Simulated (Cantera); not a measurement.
An isothermal, constant-pressure homogeneous reactor starts with 59.2 % CH₄, 40.8 % CO₂, at 1498 K and 1.20 bar.

Model: GRI-Mech 3.0 (53 species, 325 reactions), integrated in Cantera.

x: mole fraction; the columns are a selection and need not sum to one.

```json
[
 {"t (s)": "2.00e-6", "x CH₄": "0.592", "x CO₂": "0.408", "x CH₂O": "<1e-12", "x H₂O₂": "<1e-12", "x CH₂": "<1e-12", "x CH₃": "1.53e-6"},
 {"t (s)": "1.23e-5", "x CH₄": "0.592", "x CO₂": "0.408", "x CH₂O": "2.93e-11", "x H₂O₂": "<1e-12", "x CH₂": "5.71e-12", "x CH₃": "…"},
 {"t (s)": "7.52e-5", "x CH₄": "0.592", "x CO₂": "0.408", "x CH₂O": "…", "x H₂O₂": "<1e-12", "x CH₂": "1.85e-10", "x CH₃": "…"},
 {"t (s)": "0.000461", "x CH₄": "0.591", "x CO₂": "0.408", "x CH₂O": "2.66e-7", "x H₂O₂": "<1e-12", "x CH₂": "9.99e-10", "x CH₃": "0.000126"},
 {"t (s)": "0.00283", "x CH₄": "0.589", "x CO₂": "0.408", "x CH₂O": "2.31e-6", "x H₂O₂": "<1e-12", "x CH₂": "2.45e-9", "x CH₃": "0.000197"},
 {"t (s)": "0.0173", "x CH₄": "0.565", "x CO₂": "0.403", "x CH₂O": "4.10e-6", "x H₂O₂": "<1e-12", "x CH₂": "4.42e-9", "x CH₃": "0.000260"},
 {"t (s)": "0.106", "x CH₄": "0.444", "x CO₂": "0.358", "x CH₂O": "2.23e-6", "x H₂O₂": "<1e-12", "x CH₂": "2.80e-9", "x CH₃": "0.000176"},
 {"t (s)": "0.652", "x CH₄": "0.191", "x CO₂": "0.170", "x CH₂O": "9.53e-7", "x H₂O₂": "<1e-12", "x CH₂": "3.81e-9", "x CH₃": "8.54e-5"},
 {"t (s)": "4.00", "x CH₄": "0.0720", "x CO₂": "0.0518", "x CH₂O": "3.09e-7", "x H₂O₂": "<1e-12", "x CH₂": "3.34e-9", "x CH₃": "4.05e-5"}
]
```

Some entries are withheld; supply them.


- 1.23e-5, x CH₃: 9.50e-6
- 7.52e-5, x CH₂O: 5.04e-9
- 7.52e-5, x CH₃: 5.40e-5
